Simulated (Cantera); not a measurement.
Cantera with NASA thermochemical tables; ideal gases at 1 bar, condensed phases pure. Values are per mole of reaction as written; species without (g) are pure solids or liquids, kept so even where they would boil at 1 bar. ZrN: taken at fixed stoichiometry.

3 Zr + 3 NO2(g) = 3 ZrN + 2 O3(g)

```
T (K)  ΔH° (kJ)  ΔS° (J/K)  ΔG° (kJ)  log10 K  condensed phases
-----  --------  ---------  --------  -------  ----------------
300         [?]        [?]       [?]      [?]     Zr(α), ZrN(s)
1023        [?]        [?]       [?]      [?]     Zr(α), ZrN(s)
1223     -906.7     -222.1    -635.0    27.12     Zr(β), ZrN(s)
1423        [?]        [?]       [?]      [?]     Zr(β), ZrN(s)
1623     -895.5     -214.3    -547.7    17.63     Zr(β), ZrN(s)
1823        [?]        [?]       [?]      [?]     Zr(β), ZrN(s)
```

Fill in the missing entries.


- 300, ΔH° (kJ): -914.7
- 300, ΔS° (J/K): -242.2
- 300, ΔG° (kJ): -842.0
- 300, log10 K: 146.61
- 1023, ΔH° (kJ): -898.5
- 1023, ΔS° (J/K): -215.0
- 1023, ΔG° (kJ): -678.6
- 1023, log10 K: 34.65
- 1423, ΔH° (kJ): -901.4
- 1423, ΔS° (J/K): -218.1
- 1423, ΔG° (kJ): -591.0
- 1423, log10 K: 21.69
- 1823, ΔH° (kJ): -888.7
- 1823, ΔS° (J/K): -210.3
- 1823, ΔG° (kJ): -505.3
- 1823, log10 K: 14.48
